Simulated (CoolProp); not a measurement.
The fluid at 313.77 K and 2.9 MPa expands adiabatically to 0.303 MPa with isentropic efficiency 0.9. The same conditions are run with several fluids, on thermodynamics alone (safety and materials aside).

Model: reference Helmholtz-energy equation of state of each fluid (ethane: Bücker 2006; nitrous oxide: Lemmon 2006; methane: Setzmann 1991; ethylene: Smukala 2000; CHF3 (R23): Penoncello 2003), in CoolProp.

| fluid | work (kJ/kg) | final temperature (K) | final phase | final density (kg/m³) |
|---|---|---|---|---|
| ethane | 122 | 208.0 | gas | 5.68 |
| nitrous oxide | 83.4 | 205.4 | two-phase, vapour fraction 0.960 | (withheld) |
| methane | (withheld) | (withheld) | gas | 3.13 |
| ethylene | (withheld) | (withheld) | gas | (withheld) |
| CHF3 (R23) | 52.1 | (withheld) | (withheld) | 13.3 |

Fill in the missing entries.


- nitrous oxide, final density (kg/m³): 8.63
- methane, work (kJ/kg): 244
- methane, final temperature (K): 191.1
- ethylene, work (kJ/kg): 131
- ethylene, final temperature (K): 195.3
- ethylene, final density (kg/m³): 5.61
- CHF3 (R23), final temperature (K): 212.5
- CHF3 (R23), final phase: two-phase, vapour fraction 0.986
